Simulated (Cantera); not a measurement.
Al2O3 + MgO + O2 (silicates and aluminates)

Charge: 1 mol Al2O3, 3.3 mol MgO, 4.6 mol O2, held at 1323 K and 1.60 mbar.

Method: chemical equilibrium by Gibbs-energy minimisation in Cantera with the NASA 1993 tables (ideal gas, pure condensed phases). Candidate condensed phases: Al, Al2O3, Mg, MgAl2O4, MgO; 12 gas species. Mutual solubility and eutectic melting of coexisting phases are not modelled. Condensed phases not in the tables: alloys, solid solutions and most ternary compounds. Kinetics and transport are ignored.

```
Quantity                             Result
--------------------------------  ---------
x(O2)                                 1.000
x(O)                                6.65e-6
n(MgAl2O4(s))                      1.00 mol
n(MgO(s))                          2.30 mol
gas amount                        4.600 mol
log10 activity of Mg(l) (absent)     -16.60
log10 activity of Al(l) (absent)     -23.38
```
